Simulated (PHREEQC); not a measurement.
Part of a PHREEQC output (ion-association model, phreeqc.dat) (species under 1e-09 mol/kgw left out):

```
Initial solution 1.

-----------------------------Solution composition------------------------------

	Elements           Molality       Moles

	Cl                5.800e-02   5.800e-02
	Fe(2)             3.100e-04   3.100e-04
	S(6)              3.100e-04   3.100e-04
	Zn                2.900e-02   2.900e-02

----------------------------Description of solution----------------------------

                                       pH  =   5.300      Charge balance
                                       pe  =   4.000
    Specific Conductance (µS/cm,  25°C)  = 5733
                        Density (g/cm³)  =   1.00069
                               Volume (L)  =   1.00331
                        Activity of water  =   0.999
                 Ionic strength (mol/kgw)  =   8.416e-02
                       Mass of water (kg)  =   1.000e+00
                 Total alkalinity (eq/kg)  =   1.000e-17
                       Temperature (°C)  =  25.00
                  Electrical balance (eq)  =   1.125e-15
 Percent error, 100*(Cat-|An|)/(Cat+|An|)  =   0.00
                               Iterations  =   7
                                  Total H  = 1.110124e+02
                                  Total O  = 5.550746e+01

----------------------------Distribution of species----------------------------

                                               Log       Log       Log    mole V
   Species          Molality    Activity  Molality  Activity     Gamma  cm³/mol

   H+              6.022e-06   5.013e-06    -5.220    -5.300    -0.080      0.00
   OH-             2.603e-09   2.016e-09    -8.585    -8.695    -0.111     -3.77
   H2O             5.551e+01   9.985e-01     1.744    -0.001     0.000     18.07
Cl            5.800e-02
   Cl-             5.623e-02   4.380e-02    -1.250    -1.359    -0.108     18.31
   ZnCl+           1.628e-03   1.272e-03    -2.788    -2.896    -0.107    -14.03
   ZnCl2           5.722e-05   5.834e-05    -4.242    -4.234     0.008    102.03
   FeCl+           9.605e-06   7.598e-06    -5.018    -5.119    -0.102     (0)
   ZnCl3-          3.669e-06   2.867e-06    -5.435    -5.543    -0.107     16.58
   ZnOHCl          3.057e-06   3.117e-06    -5.515    -5.506     0.008     (0)
   ZnCl4-2         1.584e-07   6.294e-08    -6.800    -7.201    -0.401    146.41
Fe(2)         3.100e-04
   Fe+2            2.990e-04   1.257e-04    -3.524    -3.901    -0.377    -21.51
   FeCl+           9.605e-06   7.598e-06    -5.018    -5.119    -0.102     (0)
   FeSO4           1.346e-06   1.373e-06    -5.871    -5.862     0.008     18.97
   FeOH+           9.970e-09   7.916e-09    -8.001    -8.102    -0.100     (0)
S(6)          3.100e-04
   SO4-2           1.558e-04   6.144e-05    -3.807    -4.212    -0.404     15.49
   ZnSO4           1.524e-04   1.554e-04    -3.817    -3.809     0.008     21.71
   FeSO4           1.346e-06   1.373e-06    -5.871    -5.862     0.008     18.97
   Zn(SO4)2-2      1.982e-07   7.759e-08    -6.703    -7.110    -0.407    -11.54
   HSO4-           3.785e-08   2.994e-08    -7.422    -7.524    -0.102     40.51
Zn            2.900e-02
   Zn+2            2.715e-02   1.079e-02    -1.566    -1.967    -0.401    -24.73
   ZnCl+           1.628e-03   1.272e-03    -2.788    -2.896    -0.107    -14.03
   ZnSO4           1.524e-04   1.554e-04    -3.817    -3.809     0.008     21.71
   ZnCl2           5.722e-05   5.834e-05    -4.242    -4.234     0.008    102.03
   ZnCl3-          3.669e-06   2.867e-06    -5.435    -5.543    -0.107     16.58
   ZnOHCl          3.057e-06   3.117e-06    -5.515    -5.506     0.008     (0)
   ZnOH+           2.979e-06   2.357e-06    -5.526    -5.628    -0.102     (0)
   Zn(SO4)2-2      1.982e-07   7.759e-08    -6.703    -7.110    -0.407    -11.54
   ZnCl4-2         1.584e-07   6.294e-08    -6.800    -7.201    -0.401    146.41
   Zn(OH)2         5.286e-09   5.390e-09    -8.277    -8.268     0.008     (0)

------------------------------Saturation indices-------------------------------

  Phase               SI** log IAP   log K(298 K,   1 atm)

  H2(g)           -18.65    -21.75   -3.10  H2
  H2O(g)           -1.50     -0.00    1.50  H2O
  Melanterite      -5.91     -8.12   -2.21  FeSO4:7H2O
  O2(g)           -45.99    -48.88   -2.89  O2
  Zn(OH)2(e)       -2.87      8.63   11.50  Zn(OH)2

**For a gas, SI = log10(fugacity). Fugacity = pressure * phi / 1 atm.
  For ideal gases, phi = 1.
```

Problem. What share of the Cl does its main species hold, and what mean charge does dissolved Cl carry?

Solution. Cl- holds 97 % of the Cl; over all its species the charge per Cl is -0.94.

This is a speciation only: nothing precipitates in the calculation. Rows of some solids may be left out of the saturation table. The pe isn't typed and stays at its default of 4, so the indices of metals, sulfur and redox gases mean little.
